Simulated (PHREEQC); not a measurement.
PHREEQC input (ion-association model, phreeqc.dat):

```
SOLUTION 1
  temp 84
  units mmol/kgw
  pH 7 charge
  N(5) 20
  S(6) 0.049
  Cu(2) 0.049
END
```

Output:

```
Initial solution 1.

-----------------------------Solution composition------------------------------

	Elements           Molality       Moles

	Cu(2)             4.900e-05   4.900e-05
	N(5)              2.000e-02   2.000e-02
	S(6)              4.900e-05   4.900e-05

----------------------------Description of solution----------------------------

                                       pH  =   1.757      Charge balance
                                       pe  =   4.000
    Specific Conductance (µS/cm,  84°C)  = 19950
                        Density (g/cm³)  =   0.96987
                               Volume (L)  =   1.03237
                        Activity of water  =   0.999
                 Ionic strength (mol/kgw)  =   2.011e-02
                       Mass of water (kg)  =   1.000e+00
                 Total alkalinity (eq/kg)  =  -2.000e-02
                       Temperature (°C)  =  84.00
                  Electrical balance (eq)  =  -3.074e-13
 Percent error, 100*(Cat-|An|)/(Cat+|An|)  =  -0.00
                               Iterations  =   9
                                  Total H  = 1.110324e+02
                                  Total O  = 5.556641e+01

----------------------------Distribution of species----------------------------

                                               Log       Log       Log    mole V
   Species          Molality    Activity  Molality  Activity     Gamma  cm³/mol

   H+              1.996e-02   1.750e-02    -1.700    -1.757    -0.057      0.00
   OH-             2.059e-11   1.752e-11   -10.686   -10.756    -0.070     -4.66
   H2O             5.551e+01   9.993e-01     1.744    -0.000     0.000     18.59
Cu(2)         4.900e-05
   Cu+2            4.897e-05   2.729e-05    -4.310    -4.564    -0.254    -28.02
   CuSO4           3.472e-08   3.488e-08    -7.459    -7.457     0.002     17.07
   CuOH+           1.825e-11   1.558e-11   -10.739   -10.807    -0.069     (0)
   Cu2(OH)2+2      2.647e-14   1.413e-14   -13.577   -13.850    -0.273     (0)
   Cu(OH)2         1.850e-15   1.859e-15   -14.733   -14.731     0.002     (0)
   Cu(OH)3-        7.483e-27   6.396e-27   -26.126   -26.194    -0.068     (0)
   Cu(OH)4-2       1.365e-37   7.287e-38   -36.865   -37.137    -0.273     (0)
H(0)          2.643e-15
   H2              1.322e-15   1.328e-15   -14.879   -14.877     0.002     28.57
N(5)          2.000e-02
   NO3-            2.000e-02   1.697e-02    -1.699    -1.770    -0.071     32.35
O(0)          0.000e+00
   O2              0.000e+00   0.000e+00   -46.734   -46.732     0.002     33.32
S(6)          4.900e-05
   HSO4-           4.077e-05   3.485e-05    -4.390    -4.458    -0.068     41.37
   SO4-2           8.192e-06   4.455e-06    -5.087    -5.351    -0.265     15.35
   CuSO4           3.472e-08   3.488e-08    -7.459    -7.457     0.002     17.07

------------------------------Saturation indices-------------------------------

  Phase               SI** log IAP   log K(357 K,   1 atm)

  H2(g)           -11.75    -14.88   -3.12  H2
  H2O(g)           -0.26     -0.00    0.26  H2O
  O2(g)           -43.62    -46.73   -3.11  O2

**For a gas, SI = log10(fugacity). Fugacity = pressure * phi / 1 atm.
  For ideal gases, phi = 1.
```

Precipitation was switched off in this run. Species that the database lacks are ignored. Constants without temperature data keep their 25 °C values here. Rows of some solids may be left out of the saturation table. The pe isn't typed and stays at its default of 4, so the indices of metals, sulfur and redox gases mean little. Solids whose constants lack an enthalpy keep their 25 °C log K in the table.
